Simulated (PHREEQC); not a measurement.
0.056 g of hydrous ferric oxide (600 m²/g; 0.2 weak and 0.005 strong sites per Fe, Dzombak-Morel constants, diffuse double layer) in 1 kg of water with 0.1 mol/kgw of an inert sodium salt and 9.1e-05 mol NaAsO2, 6.4e-07 mol PbCl2 and 7.7e-07 mol Na2HAsO4, at 25 °C; the pH is set by adding NaOH or the inert anion's acid. The system is closed to oxygen. CO2 from the air is kept out. Precipitation was switched off in this run.

Equilibrium calculation in PHREEQC: ion-association model, wateq4f.dat.

```tsv
pH	As sorbed (%)	Pb sorbed (%)	As sorbed (%)	surface charge σ (C/m²)	surface potential ψ (mV)
3	25.7	0.3	0.0	0.297	142
3.75	48.1	7.4	0.0	0.231	130
4.5	67.0	67.1	0.0	0.168	114
4.88	74.0	91.1	0.0	0.140	105
5.62	82.7	99.6	0.0	0.093	85
6.38	87.0	100.0	0.0	0.055	61
7.12	88.8	100.0	0.0	0.027	34
7.5	89.2	100.0	0.0	0.015	20
8.25	88.5	100.0	0.0	-0.005	-8
9	83.1	100.0	0.0	-0.028	-36
```

Complexes and solids missing from the database can't appear. The database has no arsenate complexes of Pb. The oxide is taken as insoluble; below pH 4 it would dissolve.
